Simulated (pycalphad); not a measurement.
Invariant reactions of Mn-Ti

CALPHAD calculation (pycalphad, COST 507 light-alloy database (1999)), 1 atm. These are 1990s assessments: newer ones move some temperatures and phases. Kinetics are ignored, which matters at the lower temperatures.

```csv
type,reaction on cooling,T (K),Ti in phase 1 (at.%),Ti in phase 2 (at.%),Ti in phase 3 (at.%)
peritectic,liquid + MN3TI → MN4TI,1502.9,15.3,18.5,25.0
eutectic,liquid → bcc + MN4TI,1478.0,8.6,11.1,18.5
eutectic,liquid → BETA_TIMN + bcc,1455.5,48.5,62.0,70.5
peritectoid,bcc + MN4TI → β-Mn,1408.6,7.6,7.8,18.5
eutectoid,bcc → fcc + β-Mn,1387.6,0.55,0.81,0.92
peritectoid,β-Mn + MN4TI → α-Mn,1309.3,8.0,11.0,18.5
peritectoid,BETA_TIMN + bcc → ALPHA_TIMN,1224.0,48.5,50.0,74.8
eutectoid,bcc → ALPHA_TIMN + hcp,827.6,50.0,82.6,99.59
```

Phases 1 to 3 are ordered by rising Ti content. The map covers 500 K to 2150 K; reactions that its mapper missed or could not classify are not listed.

Database names, with the compositions (at.%) that they take in these runs: MN3TI: Mn 75 Ti 25; MN4TI: Mn 82 Ti 18; BETA_TIMN: Mn 52 Ti 48; ALPHA_TIMN: Mn 50 Ti 50.
